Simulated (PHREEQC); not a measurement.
**Hard or scaling water: speciation**

Dissolve 0.01 mol BaCl2, 3.4e-05 mol NaHCO3 and 3.6e-05 mol MgSO4 per kg of water at 65 °C. Closed to the air; pH follows from the charge balance.

Computed with PHREEQC (ion-association model, wateq4f.dat).

- pH = 7.23
- ionic strength = 0.0301 mol/kgw
- total alkalinity = 0.0340 meq/kg

```csv
species,molality,activity,log γ
Cl-,0.0200,0.0167,-0.079
Ba+2,0.00997,0.00504,-0.297
Mg+2,3.59e-5,1.86e-5,-0.284
Na+,3.40e-5,2.86e-5,-0.075
HCO3-,2.66e-5,2.25e-5,-0.073
BaSO4,2.00e-5,2.02e-5,0.003
SO4-2,1.59e-5,7.99e-6,-0.298
BaHCO3+,4.56e-6,3.82e-6,-0.077
CO2,2.62e-6,2.64e-6,0.003
OH-,2.44e-6,2.03e-6,-0.080
```

No solid was allowed to form. Saturation is exceeded, for instance for Barite; the values hold only as long as no solid forms. Away from 25 °C the constants follow the database's enthalpies or fits; those with neither stay at their 25 °C values.
